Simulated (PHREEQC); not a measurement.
PHREEQC input (ion-association model, phreeqc.dat):

```
SOLUTION 1
  temp 94
  units mol/kgw
  pH 7 charge
  B 0.17
END
```

Output (species under 1e-10 mol/kgw left out):

```
Initial solution 1.

-----------------------------Solution composition------------------------------

	Elements           Molality       Moles

	B                 1.700e-01   1.700e-01

----------------------------Description of solution----------------------------

                                       pH  =   4.782      Charge balance
                                       pe  =   4.000
    Specific Conductance (µS/cm,  94°C)  = 17
                        Density (g/cm³)  =   0.96604
                               Volume (L)  =   1.04604
                        Activity of water  =   0.997
                 Ionic strength (mol/kgw)  =   1.660e-05
                       Mass of water (kg)  =   1.000e+00
                 Total alkalinity (eq/kg)  =  -3.283e-14
                       Temperature (°C)  =  94.00
                  Electrical balance (eq)  =   3.283e-14
 Percent error, 100*(Cat-|An|)/(Cat+|An|)  =   0.00
                               Iterations  =   8
                                  Total H  = 1.115224e+02
                                  Total O  = 5.601622e+01

----------------------------Distribution of species----------------------------

                                               Log       Log       Log    mole V
   Species          Molality    Activity  Molality  Activity     Gamma  cm³/mol

   H+              1.660e-05   1.651e-05    -4.780    -4.782    -0.002      0.00
   OH-             2.801e-08   2.786e-08    -7.553    -7.555    -0.002     -5.52
   H2O             5.551e+01   9.971e-01     1.744    -0.001     0.000     18.72
B             1.700e-01
   H3BO3           1.700e-01   1.700e-01    -0.770    -0.770     0.000     42.15
   H2BO3-          1.657e-05   1.648e-05    -4.781    -4.783    -0.002     (0)

------------------------------Saturation indices-------------------------------

  Phase               SI** log IAP   log K(367 K,   1 atm)

  H2(g)           -17.85    -20.96   -3.11  H2
  H2O(g)           -0.10     -0.00    0.10  H2O
  O2(g)           -29.27    -32.39   -3.11  O2

**For a gas, SI = log10(fugacity). Fugacity = pressure * phi / 1 atm.
  For ideal gases, phi = 1.
```

No solid was allowed to form. Constants without temperature data keep their 25 °C values here. Rows of some solids may be left out of the saturation table. The pe isn't typed and stays at its default of 4, so the indices of metals, sulfur and redox gases mean little. The printed conductance leaves out ions that have no diffusion coefficient in the database. Solids whose constants lack an enthalpy keep their 25 °C log K in the table.
